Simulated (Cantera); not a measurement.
A perfectly stirred reactor is fed with C2H6 : O2 : N2 = 0.021 : 0.0088 : 1 (molar parts), equivalence ratio 8.4, at 9.87 atm; it is held at 1200 K, and followed from long to short residence time.

Detailed kinetics in Cantera: GRI-Mech 3.0 (53 species, 325 reactions). GRI-Mech 3.0 stops at C3 and has no aromatics, soot or wall deposition, so with more carbon than oxygen in the feed, carbon stays in small species such as C2H2 where larger ones or solid carbon would form.

x: mole fraction; the columns are a selection and need not sum to one.

```tsv
τ (s)	x C2H6	x O2	x CH3	x CH2O	x CO2	x O
2.7	0.000398	6.35e-5	1.04e-6	6.73e-6	0.00117	1.38e-10
1.0	0.000562	0.000108	1.48e-6	1.21e-5	0.00108	3.56e-10
0.39	0.000806	0.000179	2.13e-6	2.10e-5	0.000973	8.64e-10
0.15	0.00121	0.000300	3.12e-6	3.73e-5	0.000851	2.08e-9
0.057	(withheld)	(withheld)	(withheld)	(withheld)	(withheld)	(withheld)
0.022	0.00296	0.000901	6.38e-6	0.000122	0.000589	1.03e-8
0.0082	0.00474	0.00164	8.36e-6	0.000219	0.000433	2.01e-8
0.0031	(withheld)	(withheld)	(withheld)	(withheld)	(withheld)	3.22e-8
0.0012	0.0115	0.00522	6.99e-6	0.000393	7.85e-5	3.46e-8
```

Question: What belongs in the gaps?

Answer: 
- 0.057, x C2H6: 0.00188
- 0.057, x O2: 0.000517
- 0.057, x CH3: 4.55e-6
- 0.057, x CH2O: 6.74e-5
- 0.057, x CO2: 0.000722
- 0.057, x O: 4.84e-9
- 0.0031, x C2H6: 0.00741
- 0.0031, x O2: 0.00297
- 0.0031, x CH3: 9.32e-6
- 0.0031, x CH2O: 0.000350
- 0.0031, x CO2: 0.000254
